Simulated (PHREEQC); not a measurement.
A PHREEQC input (ion-association model, phreeqc.dat):

```
SOLUTION 1
  temp 25
  units mg/L
  pH 6.73
  pe -1.5
  Na 0.506
  K 0.0501
  Ca 0.717
  Mg 0.844
  Cl 2.83
  S(6) 2.03 as SO4
  Alkalinity 0.468 as HCO3
  Sr 0.101
END
USE solution 1
EQUILIBRIUM_PHASES 1
  Celestit 0 0
  CO2(g) -3.4 10
END
```

It stops with these messages:

```
ERROR: Phase not found in database, Celestit.
ERROR: Calculations terminating due to input errors.
```

The fault: the phase Celestite misspelt. The line should read `Celestite` where the input has `Celestit`. With the mend the run ends at pH 6.14 and ionic strength 0.000205 mol/kgw.
